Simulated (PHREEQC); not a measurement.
Part of a PHREEQC output (ion-association model, phreeqc.dat) (species under 1e-09 mol/kgw left out):

```
Initial solution 1.

-----------------------------Solution composition------------------------------

	Elements           Molality       Moles

	Cl                1.000e-04   1.000e-04
	Mg                9.000e-02   9.000e-02
	N(5)              1.440e-02   1.440e-02
	Pb                7.200e-03   7.200e-03
	S(6)              9.000e-02   9.000e-02

----------------------------Description of solution----------------------------

                                       pH  =   4.447      Charge balance
                                       pe  =   4.000
    Specific Conductance (µS/cm,  25°C)  = 8168
                        Density (g/cm³)  =   1.00989
                               Volume (L)  =   1.00330
                        Activity of water  =   0.997
                 Ionic strength (mol/kgw)  =   1.861e-01
                       Mass of water (kg)  =   1.000e+00
                 Total alkalinity (eq/kg)  =  -1.000e-04
                       Temperature (°C)  =  25.00
                  Electrical balance (eq)  =  -1.473e-11
 Percent error, 100*(Cat-|An|)/(Cat+|An|)  =  -0.00
                               Iterations  =   9
                                  Total H  = 1.110125e+02
                                  Total O  = 5.590942e+01

----------------------------Distribution of species----------------------------

                                               Log       Log       Log    mole V
   Species          Molality    Activity  Molality  Activity     Gamma  cm³/mol

   H+              4.459e-05   3.569e-05    -4.351    -4.447    -0.097      0.00
   H2O             5.551e+01   9.974e-01     1.744    -0.001     0.000     18.07
Cl            1.000e-04
   Cl-             9.761e-05   7.037e-05    -4.011    -4.153    -0.142     18.44
   PbCl+           2.392e-06   1.793e-06    -5.621    -5.746    -0.125      8.14
Mg            9.000e-02
   Mg+2            4.623e-02   1.613e-02    -1.335    -1.792    -0.457    -20.95
   MgSO4           4.377e-02   4.569e-02    -1.359    -1.340     0.019      5.84
   MgOH+           2.130e-09   1.636e-09    -8.672    -8.786    -0.115     (0)
N(5)          1.440e-02
   NO3-            1.427e-02   1.000e-02    -1.845    -2.000    -0.154     29.88
   PbNO3+          1.264e-04   9.471e-05    -3.898    -4.024    -0.125     (0)
Pb            7.200e-03
   PbSO4           4.168e-03   4.350e-03    -2.380    -2.361     0.019     (0)
   Pb+2            2.028e-03   6.401e-04    -2.693    -3.194    -0.501    -14.66
   Pb(SO4)2-2      8.744e-04   2.759e-04    -3.058    -3.559    -0.501     (0)
   PbNO3+          1.264e-04   9.471e-05    -3.898    -4.024    -0.125     (0)
   PbCl+           2.392e-06   1.793e-06    -5.621    -5.746    -0.125      8.14
   PbOH+           4.654e-07   3.488e-07    -6.332    -6.457    -0.125     (0)
   Pb2OH+3         6.698e-08   4.998e-09    -7.174    -8.301    -1.127     (0)
S(6)          9.000e-02
   MgSO4           4.377e-02   4.569e-02    -1.359    -1.340     0.019      5.84
   SO4-2           4.025e-02   1.209e-02    -1.395    -1.918    -0.523     16.02
   PbSO4           4.168e-03   4.350e-03    -2.380    -2.361     0.019     (0)
   Pb(SO4)2-2      8.744e-04   2.759e-04    -3.058    -3.559    -0.501     (0)
   HSO4-           5.595e-05   4.193e-05    -4.252    -4.377    -0.125     40.64

------------------------------Saturation indices-------------------------------

  Phase               SI** log IAP   log K(298 K,   1 atm)

  Anglesite         2.68     -5.11   -7.79  PbSO4
  H2(g)           -16.94    -20.04   -3.10  H2
  H2O(g)           -1.50     -0.00    1.50  H2O
  O2(g)           -49.40    -52.29   -2.89  O2
  Pb(OH)2          -2.45      5.70    8.15  Pb(OH)2

**For a gas, SI = log10(fugacity). Fugacity = pressure * phi / 1 atm.
  For ideal gases, phi = 1.
```

Task: What share of the S does its main species hold, and what mean charge does dissolved S carry?

Result: MgSO4 holds 49 % of the S; over all its species the charge per S is -0.91.

This is a speciation only: nothing precipitates in the calculation. The solution is supersaturated, for example in Anglesite, so a real one may precipitate; this is no full list. Rows of some solids may be left out of the saturation table. The pe isn't typed and stays at its default of 4, so the indices of metals, sulfur and redox gases mean little.
